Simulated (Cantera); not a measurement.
Mixture: C2H4 : O2 : N2 = 1 : 1.76 : 6.64 (molar parts), at 320000 Pa, adiabatic and at constant volume. Ignition delay is the time to a rise of 400 K.

Cantera simulation using GRI-Mech 3.0 (53 species, 325 reactions); the numbers are that mechanism's predictions, not measurements. GRI-Mech 3.0 was tuned for natural gas; its chemistry of ethylene as a main component is partial and can be far from experiment. Where the delays flatten at high temperature, the 400 K rule measures the pace of heat release, not the induction time.

Task: What does this change do: constant pressure in place of constant volume?

Result: 
```json
[
 {"quantity": "delay at 1225 K", "before": "0.382 ms", "after": "0.384 ms"},
 {"quantity": "delay at 1375 K", "before": "25.4 µs", "after": "26.3 µs"},
 {"quantity": "delay at 1525 K", "before": "8.69 µs", "after": "9.22 µs"},
 {"quantity": "delay at 1675 K", "before": "4.70 µs", "after": "5.07 µs"},
 {"quantity": "delay at 1825 K", "before": "3.01 µs", "after": "3.30 µs"},
 {"quantity": "apparent activation energy between 1675 and 1825 K", "before": "75 kJ/mol", "after": "73 kJ/mol"}
]
```
